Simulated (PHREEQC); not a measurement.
PHREEQC input (Pitzer model, pitzer.dat):

```
SOLUTION 1
  temp 20
  units mol/kgw
  pH 7 charge
  Na 0.039
  B 0.0011
END
```

Output (species under 1e-08 mol/kgw left out):

```
Initial solution 1.

-----------------------------Solution composition------------------------------

	Elements           Molality       Moles

	B                 1.100e-03   1.100e-03
	Na                3.900e-02   3.900e-02

----------------------------Description of solution----------------------------

                                       pH  =  12.665      Charge balance
                                       pe  =   4.000
    Specific Conductance (µS/cm,  20°C)  = 7412
                        Density (g/cm³)  =   1.00004
                               Volume (L)  =   1.00158
                        Activity of water  =   0.999
                 Ionic strength (mol/kgw)  =   3.900e-02
                       Mass of water (kg)  =   1.000e+00
                 Total alkalinity (eq/kg)  =   3.900e-02
                       Temperature (°C)  =  20.00
                  Electrical balance (eq)  =  -9.310e-12
 Percent error, 100*(Cat-|An|)/(Cat+|An|)  =  -0.00
                               Iterations  =  12
                         Gamma iterations  =   3
                      Osmotic coefficient  =   0.94764
                         Density of water  =   0.99820
                                  Total H  = 1.110547e+02
                                  Total O  = 5.554852e+01

----------------------------Distribution of species----------------------------

                                                    MacInnes  MacInnes
                                MacInnes       Log       Log       Log    mole V
   Species          Molality    Activity  Molality  Activity     Gamma  cm³/mol

   OH-             3.790e-02   3.164e-02    -1.421    -1.500    -0.078     -4.14
   H2O             5.551e+01   9.987e-01     1.744    -0.001     0.000     18.05
B             1.100e-03
   B(OH)4-         1.100e-03   9.001e-04    -2.959    -3.046    -0.087     (0)
   B(OH)3          3.402e-07   3.377e-07    -6.468    -6.471    -0.003     38.83
Na            3.900e-02
   Na+             3.900e-02   3.265e-02    -1.409    -1.486    -0.077     -1.52

------------------------------Saturation indices-------------------------------

  Phase               SI** log IAP   log K(293 K,   1 atm)

  Borax           -15.99     -3.53   12.46  Na2(B4O5(OH)4):8H2O
  Boric_acid,s     -6.44     -6.47   -0.03  B(OH)3
  H2O(g)           -1.63     -0.00    1.63  H2O
  NaB5O8:5H2O     -27.07    -21.18    5.89  NaB5O8:5H2O
  NaBO2:4H2O       -4.86      4.71    9.57  NaBO2:4H2O

**For a gas, SI = log10(fugacity). Fugacity = pressure * phi / 1 atm.
  For ideal gases, phi = 1.
```

Precipitation was switched off in this run. Rows of some solids may be left out of the saturation table. The pe isn't typed and stays at its default of 4, so the indices of metals, sulfur and redox gases mean little.
